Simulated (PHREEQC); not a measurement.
PHREEQC input (ion-association model, wateq4f.dat):

```
SOLUTION 1
  temp 25
  units mol/kgw
  pH 7 charge
  F 0.1628
  K 0.0028
END
```

Output (species under 1e-12 mol/kgw left out):

```
Initial solution 1.

-----------------------------Solution composition------------------------------

	Elements           Molality       Moles

	F                 1.628e-01   1.628e-01
	K                 2.800e-03   2.800e-03

----------------------------Description of solution----------------------------

                                       pH  =   2.077      Charge balance
                                       pe  =   4.000
                        Activity of water  =   0.998
                 Ionic strength (mol/kgw)  =   1.203e-02
                       Mass of water (kg)  =   1.000e+00
                 Total alkalinity (eq/kg)  =  -1.600e-01
                       Temperature (°C)  =  25.00
                  Electrical balance (eq)  =  -5.365e-13
 Percent error, 100*(Cat-|An|)/(Cat+|An|)  =  -0.00
                               Iterations  =   9
                                  Total H  = 1.111724e+02
                                  Total O  = 5.550622e+01

----------------------------Distribution of species----------------------------

                                               Log       Log       Log    mole V
   Species          Molality    Activity  Molality  Activity     Gamma  cm³/mol

   H+              9.228e-03   8.373e-03    -2.035    -2.077    -0.042      0.00
   OH-             1.337e-12   1.193e-12   -11.874   -11.923    -0.050     (0)
   H2O             5.551e+01   9.975e-01     1.744    -0.001     0.000     18.07
F             1.628e-01
   HF              9.765e-02   9.792e-02    -1.010    -1.009     0.001     (0)
   H2F2            2.492e-02   2.499e-02    -1.603    -1.602     0.001     (0)
   F-              8.743e-03   7.798e-03    -2.058    -2.108    -0.050     (0)
   HF2-            3.285e-03   2.930e-03    -2.483    -2.533    -0.050     (0)
K             2.800e-03
   K+              2.800e-03   2.498e-03    -2.553    -2.602    -0.049     (0)

------------------------------Saturation indices-------------------------------

  Phase               SI** log IAP   log K(298 K,   1 atm)

  H2(g)           -12.15    -15.30   -3.15  H2
  H2O(g)           -1.51     -0.00    1.51  H2O
  O2(g)           -58.88    -61.77   -2.89  O2

**For a gas, SI = log10(fugacity). Fugacity = pressure * phi / 1 atm.
  For ideal gases, phi = 1.
```

This is a speciation only: nothing precipitates in the calculation. Species that the database lacks are ignored. wateq4f.dat counts part of the HF as a dimer, H2F2, which phreeqc.dat doesn't know; its constant is uncertain. Rows of some solids may be left out of the saturation table. The pe isn't typed and stays at its default of 4, so the indices of metals, sulfur and redox gases mean little.
